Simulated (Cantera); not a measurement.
**Dilute partial oxidation**

An isothermal, constant-pressure homogeneous reactor starts with 0.229 % C₂H₆, 0.338 % O₂, 99.4 % N₂, equivalence ratio 2.4, at 1525 K and 5.00 bar.

Model: GRI-Mech 3.0 (53 species, 325 reactions), integrated in Cantera.

| t (s) | x C₂H₆ | x O₂ | x CH₄ | x HO₂ | x C₂H | x H | x C₂H₂ |
|---|---|---|---|---|---|---|---|
| 0.000200 | 9.78e-5 | 0.00247 | 0.000338 | 2.66e-6 | 5.22e-8 | 5.00e-5 | 0.000500 |
| 0.000493 | 8.40e-6 | 0.00116 | 0.000320 | 9.74e-7 | 3.49e-8 | 3.36e-5 | 0.000775 |
| 0.00121 | 5.35e-6 | 0.000577 | 0.000275 | 3.71e-7 | 1.02e-8 | 1.35e-5 | 0.000691 |
| 0.00299 | 3.05e-6 | 0.000297 | 0.000260 | 1.42e-7 | 3.73e-9 | 6.26e-6 | 0.000621 |
| 0.00737 | 1.46e-6 | 0.000145 | 0.000263 | 4.86e-8 | 1.59e-9 | 3.10e-6 | 0.000576 |
| 0.0182 | 5.85e-7 | 6.40e-5 | 0.000272 | 1.40e-8 | 7.41e-10 | 1.59e-6 | 0.000549 |
| 0.0447 | 2.27e-7 | 2.37e-5 | 0.000279 | 3.39e-9 | 3.91e-10 | 8.84e-7 | 0.000534 |
| 0.110 | 1.18e-7 | 5.45e-6 | 0.000279 | 5.94e-10 | 2.64e-10 | 6.22e-7 | 0.000526 |
| 0.271 | 8.77e-8 | 2.99e-7 | 0.000271 | 3.05e-11 | 2.32e-10 | 5.66e-7 | 0.000525 |
| 0.669 | 7.00e-8 | 2.67e-10 | 0.000250 | <1e-12 | 2.26e-10 | 5.81e-7 | 0.000526 |
| 1.65 | 4.93e-8 | <1e-12 | 0.000217 | <1e-12 | 2.19e-10 | 6.05e-7 | 0.000523 |
| 4.06 | 3.15e-8 | <1e-12 | 0.000178 | <1e-12 | 2.04e-10 | 6.29e-7 | 0.000498 |
| 10.0 | 2.00e-8 | <1e-12 | 0.000148 | <1e-12 | 1.67e-10 | 6.54e-7 | 0.000424 |
x: mole fraction; the columns are a selection and need not sum to one.

Equilibrium at this temperature and pressure: C₂H₆ <1e-12, O₂ <1e-12, CH₄ 2.62e-11, HO₂ <1e-12, C₂H <1e-12, H 7.64e-7, C₂H₂ <1e-12 (gas phase only).
